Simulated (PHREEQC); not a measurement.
# Arsenic or selenium liquor: speciation

Consider water at 25 °C with 0.001 mol/kgw NaAsO2 and 0.001 mol/kgw NaOH. Closed to the air; pH follows from the charge balance.

All values are PHREEQC results (ion-association model, wateq4f.dat), not measurements.

Each row changes one thing in this solution. No solid was allowed to form.

```
case                                               pH  ionic strength (mol/kgw)
----------------------------------------------  -----  ------------------------
as made                                         10.98                   0.00200
0.00085 mol/kgw Na2SO4 added                    10.97                   0.00453
NaAsO2 from 0.001 to 0.0015 mol/kgw             10.98                   0.00250
NaAsO2 replaced by NaBF4 at the same molality    3.44                   0.00238
NaAsO2 replaced by H3AsO3 at the same molality  10.03                   0.00100
0.0017 mol/kgw LiOH added                       11.40                   0.00370
NaAsO2 from 0.001 to 0.01 mol/kgw               11.00                    0.0110
temperature from 25 to 90 °C                     9.43                   0.00200
```

Species that the database lacks are ignored. At this temperature some constants are extrapolated from 25 °C, and those without enthalpy data are left unchanged.
